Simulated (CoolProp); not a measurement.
A single-stage vapour-compression cycle with the fluid: evaporating at 230.15 K (dew point), condensing at 265.15 K (bubble point), superheat 0 K, subcooling 8 K, compressor efficiency 0.85, no pressure losses. The same conditions are run with several fluids, on thermodynamics alone (safety and materials aside).

Model: reference Helmholtz-energy equation of state of each fluid (R152A: Outcalt 1996; R142b: Lemmon 2006; CHF3 (R23): Penoncello 2003; sulfur dioxide: Gao 2016; R125: Lemmon 2005; propylene: Lemmon 2013), in CoolProp.

Rank R152A, R142b, CHF3 (R23), sulfur dioxide, R125, propylene by cooling COP, highest first.

R142b (5.22), R152A (5.18), propylene (5.14), R125 (5.04), sulfur dioxide (4.92), CHF3 (R23) (4.73)

```csv
fluid,pressure ratio,discharge temperature (K),refrigerating effect (kJ/kg),volumetric capacity (kJ/m³)
R152A,4.86,295.9,303,431
R142b,5.25,285.4,209,225
CHF3 (R23),3.16,293.5,164,4390
sulfur dioxide,6.15,355.9,381,232
R125,4.00,273.3,130,1110
propylene,3.67,287.8,372,1060
```
